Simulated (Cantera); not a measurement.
What does this Cantera script print?

```python
import numpy as np
import cantera as ct

gas = ct.Solution("gri30.yaml")
gas.TPX = 325, 101325, {'C2H6': 1, 'O2': 4.12, 'N2': 18.1}
flame = ct.FreeFlame(gas, width=0.04)
flame.set_refine_criteria(ratio=3, slope=0.08, curve=0.16)
flame.transport_model = "mixture-averaged"
flame.solve(loglevel=0, auto=True)
flame.transport_model = "multicomponent"
flame.soret_enabled = False
flame.solve(loglevel=0, refine_grid=True)
z, T = flame.grid, flame.T
thick = (T[-1] - T[0]) / np.gradient(T, z).max()
show = ['C2H6', 'O2', 'CH2', 'CH2CO', 'N2O', 'HO2']
print(f"laminar burning velocity  {flame.velocity[0] * 100:.3f} cm/s")
print(f"burnt temperature         {T[-1]:.1f} K")
print(f"thermal thickness         {thick * 1e3:.4f} mm")
print(f"grid points               {len(z)}")
z0 = z[flame.heat_release_rate.argmax()]
print(f"{'z/mm':>9s}{'T/K':>9s}{'u/(m/s)':>9s}" + "".join(f"{s:>11s}" for s in show))
rows = []
for k in (-3, -2, -1.5, -1, -0.5, -0.25, 0, 0.25, 0.5, 1, 2, 4, 8):
    zz = z0 + k * thick
    rows.append([k * thick, np.interp(zz, z, T), np.interp(zz, z, flame.velocity),
                 *(np.interp(zz, z, flame.X[gas.species_index(s)]) for s in show)])
    print(f"{rows[-1][0] * 1e3:9.3f}{rows[-1][1]:9.1f}{rows[-1][2]:9.3f}" + "".join(f"{x:11.3e}" for x in rows[-1][3:]))
```

Output:

```
laminar burning velocity  28.952 cm/s
burnt temperature         1988.1 K
thermal thickness         0.5252 mm
grid points               139
     z/mm      T/K  u/(m/s)       C2H6         O2        CH2      CH2CO        N2O        HO2
   -1.576    325.3    0.290  4.304e-02  1.773e-01 -8.376e-21  6.194e-09  1.803e-12  5.301e-08
   -1.050    327.1    0.292  4.300e-02  1.770e-01  2.324e-19  5.743e-08  1.475e-11  3.488e-07
   -0.788    335.3    0.299  4.291e-02  1.762e-01  1.002e-17  5.059e-07  1.076e-10  1.925e-06
   -0.525    400.5    0.359  4.195e-02  1.708e-01  6.381e-16  9.189e-06  1.454e-09  2.114e-05
   -0.263    782.5    0.714  3.095e-02  1.383e-01  1.312e-09  1.483e-04  1.756e-08  2.738e-04
   -0.131   1160.5    1.074  1.469e-02  1.030e-01  7.350e-07  4.182e-04  4.347e-08  2.900e-04
    0.000   1529.0    1.428  9.948e-04  6.379e-02  1.922e-05  5.050e-04  9.022e-08  1.397e-04
    0.131   1668.4    1.554  1.239e-06  4.388e-02  2.552e-06  5.347e-05  1.555e-07  1.809e-05
    0.263   1723.4    1.597  4.765e-10  3.742e-02  7.007e-08  1.432e-06  1.934e-07  1.061e-05
    0.525   1792.6    1.653  2.086e-15  3.295e-02  8.896e-11  1.354e-09  2.164e-07  7.619e-06
    1.050   1864.8    1.712 -7.079e-17  2.992e-02  1.405e-15  1.490e-14  2.442e-07  4.871e-06
    2.101   1923.7    1.760 -5.531e-18  2.772e-02 -1.356e-17 -1.156e-16  2.823e-07  2.685e-06
    4.202   1960.9    1.790 -2.039e-18  2.633e-02 -4.879e-18 -3.938e-17  2.849e-07  1.405e-06
```

Computed with Cantera and GRI-Mech 3.0 (53 species, 325 reactions). Burning velocities carry a grid error of a few per cent, more on coarse grids.
